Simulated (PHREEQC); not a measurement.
Predominance of Fe at 25 °C: total Fe 4e-06 mol/kgw, in an inert sodium salt; pH is set by adding NaOH or an inert acid, and the ionic strength runs from 0.010 to 0.15 mol/kgw over the map. No CO2 enters from the air. The second axis is pe, inside the stability field of water, with full redox equilibrium. Only these solids could form: Goethite, Magnetite.  Each point names the form that holds most of the Fe.

The numbers come from PHREEQC with the ion-association model, wateq4f.dat.

At pe = 6.5, how does the predominant form change with pH (grid from 1 to 13, step 1)?

Fe+2 at pH 1 to 3; Goethite (solid) at pH 4 to 13.

At pe = 17, how does the predominant form change with pH (grid from 1 to 3, step 1)?

Fe+3 at pH 1; Goethite (solid) at pH 2 to 3.

Phases and species missing from the database can't appear, and slow reactions may keep a real system off this map.  Solid Fe(OH)2 and iron metal are not in the database.
